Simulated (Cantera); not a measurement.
# Dilute partial oxidation

An isothermal, constant-pressure homogeneous reactor starts with 2.05 % C2H6, 0.205 % O2, 97.7 % N2, equivalence ratio 35, at 1075 K and 1000000 Pa.

Computed with Cantera and GRI-Mech 3.0 (53 species, 325 reactions). GRI-Mech 3.0 stops at C3 and has no aromatics, soot or wall deposition, so with more carbon than oxygen in the feed, carbon stays in small species such as C2H2 where larger ones or solid carbon would form.

| t (s) | x C2H6 | x O2 | x CO2 | x C2H | x N2O | x H2O2 | x HCO |
|---|---|---|---|---|---|---|---|
| 2.00e-6 | 0.0205 | 0.00205 | <1e-12 | <1e-12 | <1e-12 | <1e-12 | <1e-12 |
| 1.23e-5 | 0.0205 | 0.00205 | <1e-12 | <1e-12 | <1e-12 | <1e-12 | <1e-12 |
| 7.52e-5 | 0.0205 | 0.00205 | <1e-12 | <1e-12 | <1e-12 | 1.07e-12 | <1e-12 |
| 0.000461 | 0.0205 | 0.00205 | <1e-12 | <1e-12 | <1e-12 | 3.04e-9 | <1e-12 |
| 0.00283 | 0.0205 | 0.00205 | 8.08e-12 | <1e-12 | 4.14e-11 | 2.66e-7 | <1e-12 |
| 0.0173 | 0.0197 | 0.00190 | 2.40e-8 | <1e-12 | 1.08e-9 | 4.63e-6 | 7.70e-11 |
| 0.106 | 0.00713 | 1.22e-5 | 2.09e-5 | <1e-12 | 5.17e-9 | 1.17e-8 | 1.43e-10 |
| 0.652 | 0.00291 | 1.48e-9 | 2.22e-5 | <1e-12 | 4.63e-9 | <1e-12 | 2.35e-12 |
| 4.00 | 0.00188 | <1e-12 | 2.28e-5 | <1e-12 | 2.43e-9 | <1e-12 | 1.73e-12 |
x: mole fraction; the columns are a selection and need not sum to one.

Equilibrium at this temperature and pressure: C2H6 5.62e-5, O2 <1e-12, CO2 4.86e-9, C2H <1e-12, N2O <1e-12, H2O2 <1e-12, HCO <1e-12 (gas phase only).
